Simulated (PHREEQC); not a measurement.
Dissolve 130 mmol/kgw CdCl2 and 180 mmol/kgw Na2SO4 at 25 °C. Closed to the air; pH follows from the charge balance.

All values are PHREEQC results (ion-association model, phreeqc.dat), not measurements.

### Question
Give the saturation index SI = log(IAP/K) of Cd(OH)2 (Cd(OH)2), Halite (NaCl), before anything precipitates. Which could form?

### Answer
Cd(OH)2 -4.66; Halite -3.18. All of them are undersaturated. (pH 5.68.)
